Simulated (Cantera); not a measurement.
Premixed flame

A freely propagating, adiabatic, planar premixed flame of 4.64 % C2H6, 20.0 % O2, 75.1 % N2, 0.227 % H2, equivalence ratio 0.82, unburnt at 525 K and 0.110 bar; mixture-averaged transport, grid criteria slope 0.08 and curve 0.16, no radiation.

Cantera simulation using GRI-Mech 3.0 (53 species, 325 reactions); the numbers are that mechanism's predictions, not measurements. Burning velocities carry a grid error of a few per cent, more on coarse grids.

```
z (mm)  T (K)  u (m/s)   x C2H6    x O2     x CH4    x C2H      x CO    x C2H2
------  -----  -------  -------  ------  --------  -------  --------  --------
-7.17     525     1.28   0.0463   0.200   2.71e-7    <1e-8   2.14e-6     <1e-8
-4.78     526     1.29   0.0463   0.200   3.68e-6    <1e-8   3.37e-5   8.84e-8
-3.59     531     1.30   0.0461   0.199   1.70e-5    <1e-8  0.000173   5.59e-7
-2.39     568     1.40   0.0454   0.196  0.000111    <1e-8   0.00131   5.84e-6
-1.20     871     2.19   0.0354   0.170  0.000838    <1e-8    0.0129   8.92e-5
-0.598   1240     3.18   0.0175   0.135   0.00149    <1e-8    0.0310  0.000268
0        1602     4.17  0.00178  0.0928  0.000993  4.59e-7    0.0516  0.000450
0.598    1736     4.54  1.54e-5  0.0676  0.000161  3.87e-7    0.0529   9.75e-5
1.20     1762     4.60  3.41e-8  0.0574   1.29e-5  2.55e-8    0.0448   4.43e-6
2.39     1785     4.64    <1e-8  0.0509   6.29e-8    <1e-8    0.0332     <1e-8
4.78     1813     4.69    <1e-8  0.0477     <1e-8    <1e-8    0.0250     <1e-8
9.56     1848     4.76    <1e-8  0.0463     <1e-8    <1e-8    0.0224     <1e-8
19.1     1900     4.88    <1e-8  0.0451     <1e-8    <1e-8    0.0208     <1e-8
```
x: mole fraction of selected species; z is measured from the peak of heat release.

```yaml
laminar_burning_velocity: 128 cm/s
thermal_thickness: 2.39 mm
peak x(CH4): 0.00152
peak x(C2H): 7.05e-7
peak x(CO): 0.0548
peak x(C2H2): 0.000459
```
